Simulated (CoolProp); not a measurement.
The fluid at 342.65 K and 9.2 MPa is throttled through a valve to 4.41 MPa with no heat exchange. The same conditions are run with several fluids, on thermodynamics alone (safety and materials aside).

Model: reference Helmholtz-energy equation of state of each fluid (R404A: Lemmon 2003; n-decane: Lemmon 2006; n-perfluoropentane: Gao 2022; p-xylene: Zhou 2012; R1234ze(E): Thol 2016), in CoolProp. Blends and air are pseudo-pure fits.

### Question
Rank R404A, n-decane, n-perfluoropentane, p-xylene, R1234ze(E) by temperature change (K), highest first.

### Answer
p-xylene (+2.0), n-decane (+1.8), n-perfluoropentane (+0.7), R1234ze(E) (-0.7), R404A (-4.7)

```json
[
 {"fluid": "R404A", "final density (kg/m³)": "840"},
 {"fluid": "n-decane", "final density (kg/m³)": "695"},
 {"fluid": "n-perfluoropentane", "final density (kg/m³)": "1480"},
 {"fluid": "p-xylene", "final density (kg/m³)": "820"},
 {"fluid": "R1234ze(E)", "final density (kg/m³)": "1030"}
]
```
